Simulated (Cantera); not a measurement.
# Gas-phase reforming

A perfectly stirred reactor is fed with CH4 : CO2 : H2 : N2 = 1 : 1.6 : 1 : 0.063 (molar parts), at 1.00 bar; it is held at 1875 K, and followed from long to short residence time.

Model: GRI-Mech 3.0 (53 species, 325 reactions), integrated in Cantera.

```
τ (s)     x CH4   x CO2   x H2     x HO2    x H2O2
------  -------  ------  -----  --------  --------
3.1     0.00351  0.0229  0.433    <1e-12  2.51e-12
1.5     0.00525  0.0249  0.425    <1e-12  2.94e-12
0.70    0.00774  0.0284  0.411    <1e-12  3.75e-12
0.33     0.0110  0.0339  0.392  1.13e-12  5.13e-12
0.16     0.0152  0.0415  0.369  1.62e-12  7.21e-12
0.076    0.0208  0.0528  0.342  2.40e-12  1.02e-11
0.036    0.0285  0.0693  0.315  3.45e-12  1.36e-11
0.017    0.0397  0.0942  0.293  4.64e-12  1.59e-11
0.0083   0.0563   0.131  0.283  5.61e-12  1.53e-11
0.0040   0.0819   0.186  0.287  6.11e-12  1.14e-11
0.0019    0.118   0.255  0.298  5.96e-12  6.65e-12
```
x: mole fraction; the columns are a selection and need not sum to one.
